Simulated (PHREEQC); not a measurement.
A solution holds 0.0022 mol NH4HF2, 0.0023 mol (NH4)2SiF6, 0.0053 mol HBF4 and 0.00019 mol H2SO4 per kg of water, at 25 °C. Closed to the air; pH follows from the charge balance.

The numbers come from PHREEQC with the ion-association model, phreeqc.dat.

### Question
Give the saturation index SI = log(IAP/K) of Chalcedony (SiO2), Quartz (SiO2), before anything precipitates. Which could form?

### Answer
Chalcedony -1.70; Quartz -1.27. All of them are undersaturated. (pH 2.43.)

SiF6-2 is the database's only silicon fluoride. Real BF4- forms and hydrolyses slowly; the run takes it at equilibrium.
